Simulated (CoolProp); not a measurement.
The fluid at 279.45 K and 0.0697 MPa is throttled through a valve to 0.0437 MPa with no heat exchange. The same conditions are run with several fluids, on thermodynamics alone (safety and materials aside).

The numbers come from the reference Helmholtz-energy equation of state of each fluid (cis-2-butene: Lemmon 2005; R125: Lemmon 2005; CF3OCH3 (HFE-143m): Akasaka 2012; chloromethane (R40): Thol 2014; R134a: Tillner-Roth 1994) in CoolProp.

```
fluid                temperature change (K)  final density (kg/m³)
-------------------  ----------------------  ---------------------
cis-2-butene                           -1.1                   1.08
R125                                   -0.4                   2.28
CF3OCH3 (HFE-143m)                     -0.8                   1.91
chloromethane (R40)                    -1.2                  0.963
R134a                                  -0.7                   1.95
```
